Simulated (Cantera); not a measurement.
Thermodynamics of titanium nitride, carbide and oxide coatings, feed Ti(NMe2)4 + CH4 + N2 + O2

Charge: 1 mol Ti(NMe2)4, 0.51 mol CH4, 7 mol N2, 0.26 mol O2, equilibrated at 0.100 bar.

Method: chemical equilibrium by Gibbs-energy minimisation in Cantera with the NASA 1993 tables (ideal gas, pure condensed phases). Candidate condensed phases: C, C6H6, C7H8, C8H18, H2O, Ti, TiC, TiN, TiO, TiO2, Ti2O3, Ti3O5, Ti4O7; 139 gas species. The feed counts by its element totals alone. TiN, TiC: taken at fixed stoichiometry. Condensed phases not in the tables: solid solutions among these carbides, nitrides and lower oxides. The numbers say what is thermodynamically allowed, not how fast it happens.

| T (K) | x H2 | x N2 | x CO | x HCN | n C(graphite) | n TiN(s) | n TiC(s) |
|---|---|---|---|---|---|---|---|
| 1125 | 0.589 | 0.386 | 0.0235 | 1.46e-5 | 7.97 | 1.00 | 0 |
| 1175 | 0.590 | 0.386 | 0.0236 | 2.68e-5 | 7.98 | 1.00 | 0 |
| 1225 | 0.590 | 0.386 | 0.0236 | 4.66e-5 | 7.98 | 1.00 | 0 |
| 1275 | 0.590 | 0.386 | 0.0236 | 7.77e-5 | 7.98 | 1.00 | 0 |
| 1325 | 0.590 | 0.386 | 0.0236 | 0.000124 | 7.98 | 1.00 | 0 |
| 1375 | 0.590 | 0.386 | 0.0236 | 0.000193 | 7.98 | 1.00 | 0 |
| 1425 | 0.590 | 0.386 | 0.0236 | 0.000289 | 7.98 | 1.00 | 0 |
| 1475 | 0.590 | 0.385 | 0.0236 | 0.000422 | 7.98 | 1.00 | 0 |
| 1525 | 0.590 | 0.385 | 0.0236 | 0.000600 | 7.97 | 1.00 | 0 |
| 1575 | 0.590 | 0.385 | 0.0236 | 0.000834 | 7.97 | 1.00 | 0 |
| 1625 | 0.577 | 0.399 | 0.0231 | 0.00114 | 6.96 | 0 | 1.00 |
| 1675 | 0.577 | 0.398 | 0.0231 | 0.00153 | 6.95 | 0 | 1.00 |
| 1725 | 0.576 | 0.398 | 0.0231 | 0.00201 | 6.94 | 0 | 1.00 |
| 1775 | 0.576 | 0.398 | 0.0231 | 0.00260 | 6.93 | 0 | 1.00 |
x: gas mole fraction; n: condensed amount in mol.

From 1125 K to 1575 K the condensed part is C(graphite) + TiN(s). From 1625 K to 1775 K the condensed part is C(graphite) + TiC(s).
